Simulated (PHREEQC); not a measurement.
# Hard or scaling water: speciation

Solution (25 °C): 0.0038 mol/kgw SrCl2, 0.0068 mol/kgw Na2SO4 and 0.0021 mol/kgw NaCl. Closed to the air; pH follows from the charge balance.

The numbers come from PHREEQC with the ion-association model, wateq4f.dat.

```json
{
  "ionic_strength": "0.0298 mol/kgw"
}
```

| species | molality | activity | log γ |
|---|---|---|---|
| Na+ | 0.0155 | 0.0132 | -0.070 |
| Cl- | 0.00970 | 0.00820 | -0.073 |
| SO4-2 | 0.00566 | 0.00300 | -0.276 |
| Sr+2 | 0.00289 | 0.00156 | -0.268 |
| SrSO4 | 0.000908 | 0.000914 | 0.003 |
| NaSO4- | 0.000231 | 0.000198 | -0.067 |
| OH- | 1.32e-7 | 1.12e-7 | -0.073 |
| H+ | 1.02e-7 | 8.96e-8 | -0.058 |
| HSO4- | 3.07e-8 | 2.61e-8 | -0.070 |
| SrOH+ | 1.05e-9 | 8.93e-10 | -0.069 |

Precipitation was switched off in this run. Saturation is exceeded, for instance for Celestite; the values hold only as long as no solid forms. Species that the database lacks are ignored.
